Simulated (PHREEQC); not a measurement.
Part of a PHREEQC output (ion-association model, wateq4f.dat) (species under 1e-09 mol/kgw left out):

```
Initial solution 1.

-----------------------------Solution composition------------------------------

	Elements           Molality       Moles

	As(3)             8.500e-03   8.500e-03
	Na                8.500e-03   8.500e-03

----------------------------Description of solution----------------------------

                                       pH  =   9.583      Charge balance
                                       pe  =   4.000
                        Activity of water  =   1.000
                 Ionic strength (mol/kgw)  =   8.500e-03
                       Mass of water (kg)  =   1.000e+00
                 Total alkalinity (eq/kg)  =   8.500e-03
                       Temperature (°C)  =  69.00
                  Electrical balance (eq)  =   2.786e-17
 Percent error, 100*(Cat-|An|)/(Cat+|An|)  =   0.00
                               Iterations  =   8
                                  Total H  = 1.110307e+02
                                  Total O  = 5.553234e+01

----------------------------Distribution of species----------------------------

                                               Log       Log       Log    mole V
   Species          Molality    Activity  Molality  Activity     Gamma  cm³/mol

   OH-             6.252e-04   5.620e-04    -3.204    -3.250    -0.046     (0)
   H2O             5.551e+01   9.997e-01     1.744    -0.000     0.000     18.42
As(3)         8.500e-03
   H2AsO3-         7.874e-03   7.089e-03    -2.104    -2.149    -0.046     (0)
   H3AsO3          6.256e-04   6.269e-04    -3.204    -3.203     0.001     (0)
   HAsO3-2         4.305e-07   2.829e-07    -6.366    -6.548    -0.182     (0)
Na            8.500e-03
   Na+             8.500e-03   7.663e-03    -2.071    -2.116    -0.045     (0)

------------------------------Saturation indices-------------------------------

  Phase               SI** log IAP   log K(342 K,   1 atm)

  Arsenolite       -5.70     -6.41   -0.70  As2O3
  As_native       -34.01    -43.95   -9.94  As
  Claudetite       -5.71     -6.41   -0.70  As2O3
  H2(g)           -27.17    -30.48   -3.32  H2
  H2O(g)           -0.52     -0.00    0.52  H2O
  O2(g)           -15.96    -19.04   -3.09  O2

**For a gas, SI = log10(fugacity). Fugacity = pressure * phi / 1 atm.
  For ideal gases, phi = 1.
```

What share of the As does its main species hold, and what mean charge does dissolved As carry?

H2AsO3- holds 93 % of the As; over all its species the charge per As is -0.93.

This is a speciation only: nothing precipitates in the calculation. Away from 25 °C the constants follow the database's enthalpies or fits; those with neither stay at their 25 °C values. Rows of some solids may be left out of the saturation table. The pe isn't typed and stays at its default of 4, so the indices of metals, sulfur and redox gases mean little. Solids whose constants lack an enthalpy keep their 25 °C log K in the table.
